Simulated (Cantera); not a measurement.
Cantera with NASA thermochemical tables; ideal gases at 1 bar, condensed phases pure. Values are per mole of reaction as written; species without (g) are pure solids or liquids, kept so even where they would boil at 1 bar.

3 CS₂(g) + 7 O₃(g) + 6 K → 6 SO₂(g) + 3 K₂CO₃, with ΔH° = -6575.0 kJ and ΔS° = -819.3 J/K at 300 K.

### Question
How far is the shortcut ΔG° ≈ ΔH°(300 K) − T·ΔS°(300 K) from the full temperature-dependent value at 698, 723, 748, 773, 798, 823, 848, 873, 898, 923, 948 K?

### Answer
```json
[
 {"T (K)": "698", "shortcut (kJ)": "-6003.1", "full (kJ)": "-5989.3", "difference (kJ)": "-13.8", "difference in log10 K": "1.04", "condensed phases": "K(l), K₂CO₃(s)"},
 {"T (K)": "723", "shortcut (kJ)": "-5982.7", "full (kJ)": "-5968.2", "difference (kJ)": "-14.4", "difference in log10 K": "1.04", "condensed phases": "K(l), K₂CO₃(s)"},
 {"T (K)": "748", "shortcut (kJ)": "-5962.2", "full (kJ)": "-5947.2", "difference (kJ)": "-15.0", "difference in log10 K": "1.05", "condensed phases": "K(l), K₂CO₃(s)"},
 {"T (K)": "773", "shortcut (kJ)": "-5941.7", "full (kJ)": "-5926.2", "difference (kJ)": "-15.4", "difference in log10 K": "1.04", "condensed phases": "K(l), K₂CO₃(s)"},
 {"T (K)": "798", "shortcut (kJ)": "-5921.2", "full (kJ)": "-5905.4", "difference (kJ)": "-15.8", "difference in log10 K": "1.04", "condensed phases": "K(l), K₂CO₃(s)"},
 {"T (K)": "823", "shortcut (kJ)": "-5900.7", "full (kJ)": "-5884.6", "difference (kJ)": "-16.2", "difference in log10 K": "1.03", "condensed phases": "K(l), K₂CO₃(s)"},
 {"T (K)": "848", "shortcut (kJ)": "-5880.2", "full (kJ)": "-5863.9", "difference (kJ)": "-16.4", "difference in log10 K": "1.01", "condensed phases": "K(l), K₂CO₃(s)"},
 {"T (K)": "873", "shortcut (kJ)": "-5859.8", "full (kJ)": "-5843.2", "difference (kJ)": "-16.6", "difference in log10 K": "0.99", "condensed phases": "K(l), K₂CO₃(s)"},
 {"T (K)": "898", "shortcut (kJ)": "-5839.3", "full (kJ)": "-5822.6", "difference (kJ)": "-16.6", "difference in log10 K": "0.97", "condensed phases": "K(l), K₂CO₃(s)"},
 {"T (K)": "923", "shortcut (kJ)": "-5818.8", "full (kJ)": "-5802.2", "difference (kJ)": "-16.6", "difference in log10 K": "0.94", "condensed phases": "K(l), K₂CO₃(s)"},
 {"T (K)": "948", "shortcut (kJ)": "-5798.3", "full (kJ)": "-5781.8", "difference (kJ)": "-16.5", "difference in log10 K": "0.91", "condensed phases": "K(l), K₂CO₃(s)"}
]
```
The shortcut ignores heat capacities and the phase changes listed.
